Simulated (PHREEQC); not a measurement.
Predominance of As at 25 °C: total As 3e-06 mol/kgw, Cl 0.072, in an inert sodium salt; pH is set by adding NaOH or an inert acid, and the ionic strength runs from 0.22 to 0.37 mol/kgw over the map. No CO2 enters from the air. The second axis is pe, inside the stability field of water, with full redox equilibrium. Solids allowed: Arsenolite, As_native. Others were left out.  Each point names the form that holds most of the As.

Computed with PHREEQC (ion-association model, wateq4f.dat).

Question: At pe = -7, how does the predominant form change with pH (grid from 8 to 13, step 1)?

Answer: As_native (solid) at pH 8 to 9; H2AsO3- at pH 10 to 11; AsO4-3 at pH 12 to 13.

Question: At pe = 6.5, how does the predominant form change with pH (grid from 1 to 13, step 1)?

Answer: H3AsO3 (aq) at pH 1 to 2; H2AsO4- at pH 3 to 6; HAsO4-2 at pH 7 to 11; AsO4-3 at pH 12 to 13.

Phases and species missing from the database can't appear, and slow reactions may keep a real system off this map.  Bromine and chlorine redox is not in the database.
